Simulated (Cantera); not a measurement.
Standard-state values (1 bar) from the NASA 1993 polynomials, evaluated with Cantera. Values are per mole of reaction as written; species without (g) are pure solids or liquids, kept so even where they would boil at 1 bar.

Question: Between 300 and 1073 K, where is each reaction favourable under standard conditions?
- 2 FeCl3 + CH3Cl(g) → 3 HCl(g) + 2 FeCl2(g) + C

Answer: 
- 2 FeCl3 + CH3Cl(g) → 3 HCl(g) + 2 FeCl2(g) + C: ΔG° is 128 kJ at 300 K and -259 kJ at 1073 K; it changes sign between 473 and 573 K. ΔH° is 169 kJ and ΔS° 399 J/K at 1073 K.
